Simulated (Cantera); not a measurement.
A closed system holds: 1 mol Pb, 0.72 mol CO, 0.3 mol NH₃, held at 750 °C and 10.0 Pa.

Equilibrium computed with Cantera from the NASA thermochemical tables; the gas is ideal and each condensed phase is pure. Candidate condensed phases: C, C₆H₆, C₇H₈, C₈H₁₈, H₂O, Pb, PbO, PbO₂, Pb₃O₄; 139 gas species. Rates play no part.

Base state: CO 0.400, Pb 0.267, H₂ 0.250, N₂ 0.0832 (mole fractions); condensed: Pb(l).

### Question
What changes in the equilibrium state with this change: temperature from 750 °C to 725 °C?

### Answer
```tsv
species	before	after
CO	0.400	0.461
H₂	0.250	0.288
Pb	0.267	0.155
N₂	0.0832	0.0960
CO₂	5.69e-6	1.26e-5
Pb(l), mol	0.518	0.758
```
